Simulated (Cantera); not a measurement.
A perfectly stirred reactor is fed with C2H6 : O2 : N2 = 1 : 6.14 : 20.3 (molar parts), at 12800 Torr; it is adiabatic with a 300 K inlet, and is followed from long to short residence time, starting on the burning branch (τ in s: 0.13, 0.044, 0.015, 0.0054, 0.0019, 0.00066, 0.00023, 8.1e-05, 2.8e-05, 9.9e-06, 3.5e-06).

Cantera simulation using GRI-Mech 3.0 (53 species, 325 reactions); the numbers are that mechanism's predictions, not measurements. The pressure lies above the range GRI-Mech 3.0 was tuned for (to about 10 atm).

Task: What does this change do: 1.6 parts CO2 added?

Result: 
```
quantity                                                                       before                                 after
------------------------------------------------  -----------------------------------  ------------------------------------
blow-out, bracketed by the residence times tried  burning at 0.230 ms, out at 81.0 µs  burning at 0.660 ms, out at 0.230 ms
x(C2H6) at τ = 0.130 s                                                        3.93e-7                               7.68e-7
x(O2) at τ = 0.130 s                                                           0.0945                                0.0894
x(O) at τ = 0.130 s                                                           7.68e-6                               3.66e-6
x(H2O2) at τ = 0.130 s                                                        1.24e-7                               1.03e-7
x(C2H) at τ = 0.130 s                                                        1.70e-10                              1.26e-10
x(C2H6) at τ = 0.660 ms                                                       2.99e-5                              0.000135
x(O2) at τ = 0.660 ms                                                          0.0964                                0.0964
x(O) at τ = 0.660 ms                                                          8.04e-5                               2.93e-5
x(H2O2) at τ = 0.660 ms                                                       9.83e-7                               4.08e-6
x(C2H) at τ = 0.660 ms                                                        8.22e-9                               1.71e-9
```

Task: What does this change do: inlet temperature 300 to 750 K?

Result: 
| quantity | before | after |
|---|---|---|
| blow-out, bracketed by the residence times tried | burning at 0.230 ms, out at 81.0 µs | burning at 28.0 µs, out at 9.90 µs |
| x(C2H6) at τ = 0.130 s | 3.93e-7 | 3.89e-8 |
| x(O2) at τ = 0.130 s | 0.0945 | 0.0930 |
| x(O) at τ = 0.130 s | 7.68e-6 | 0.000106 |
| x(H2O2) at τ = 0.130 s | 1.24e-7 | 3.45e-7 |
| x(C2H) at τ = 0.130 s | 1.70e-10 | 2.01e-10 |
| x(C2H6) at τ = 0.660 ms | 2.99e-5 | 5.51e-6 |
| x(O2) at τ = 0.660 ms | 0.0964 | 0.0946 |
| x(O) at τ = 0.660 ms | 8.04e-5 | 0.000255 |
| x(H2O2) at τ = 0.660 ms | 9.83e-7 | 5.43e-7 |
| x(C2H) at τ = 0.660 ms | 8.22e-9 | 2.61e-8 |
